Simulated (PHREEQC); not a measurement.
A solution holds 6.2 mmol/kgw H3PO4 and 30 mmol/kgw NaOH, at 25 °C. It is in equilibrium with CO2 at log p = -3.4 (atm). Otherwise closed; pH follows from the charge balance.

Computed with PHREEQC (ion-association model, wateq4f.dat).

Task: Give the saturation index SI = log(IAP/K) of Natron (Na2CO3:10H2O), Nahcolite (NaHCO3), before anything precipitates. Which could form?

Result: Natron -4.95; Nahcolite -3.03. All of them are undersaturated. (pH 9.26.)

H3PO4, which wateq4f.dat lacks, is added to it with the constant of phreeqc.dat.
